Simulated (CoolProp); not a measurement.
A single-stage vapour-compression cycle with R1234ze(E): evaporating at 250.15 K (dew point), condensing at 306.15 K (bubble point), superheat 5 K, subcooling 0 K, compressor efficiency 0.75, no pressure losses. Each further row changes one setting.

Values from CoolProp's reference Helmholtz-energy equation of state, Thol 2016.

| case | cooling COP | pressure ratio | discharge temperature (K) | refrigerating effect (kJ/kg) | volumetric capacity (kJ/m³) |
|---|---|---|---|---|---|
| as stated | … | 7.44 | 323.2 | 127 | 600 |
| evaporating temperature 255.15 K | 2.89 | … | … | 131 | 759 |
| condensing temperature 301.15 K | 2.86 | 6.43 | … | 134 | 633 |
| subcooling 5 K | … | 7.44 | 323.2 | 134 | 633 |
| superheat 15 K | … | 7.44 | … | 136 | 612 |
| compressor efficiency 0.65 | 2.17 | 7.44 | … | 127 | 600 |

Q: Complete the blanks.

A: 
- as stated, cooling COP: 2.51
- evaporating temperature 255.15 K, pressure ratio: 5.97
- evaporating temperature 255.15 K, discharge temperature (K): 321.4
- condensing temperature 301.15 K, discharge temperature (K): 317.9
- subcooling 5 K, cooling COP: 2.65
- superheat 15 K, cooling COP: 2.55
- superheat 15 K, discharge temperature (K): 333.8
- compressor efficiency 0.65, discharge temperature (K): 331.0
